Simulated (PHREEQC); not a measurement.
Predominance of Mn at 25 °C: total Mn 4e-05 mol/kgw, F 0.02, in an inert sodium salt; pH is set by adding NaOH or an inert acid, and the ionic strength runs from 0.16 to 0.31 mol/kgw over the map. No CO2 enters from the air. The second axis is pe, inside the stability field of water, with full redox equilibrium. Solids allowed: Pyrochroite, Pyrolusite, Manganite, Hausmannite, Bixbyite. Others were left out.  Each point names the form that holds most of the Mn.

Equilibrium calculation in PHREEQC: ion-association model, wateq4f.dat.

Question: Which form predominates at each of these points? (1) pH 13, pe -9 (Eh -0.53 V); (2) pH 8, pe 11 (Eh 0.65 V); (3) pH 12, pe -6 (Eh -0.35 V); (4) pH 13, pe -3 (Eh -0.18 V); (5) pH 6, pe 7 (Eh 0.41 V); (6) pH 7, pe 12 (Eh 0.71 V).

Answer: (1) Pyrochroite (solid); (2) Pyrolusite (solid); (3) Pyrochroite (solid); (4) Hausmannite (solid); (5) Mn+2; (6) Pyrolusite (solid).

Phases and species missing from the database can't appear, and slow reactions may keep a real system off this map.
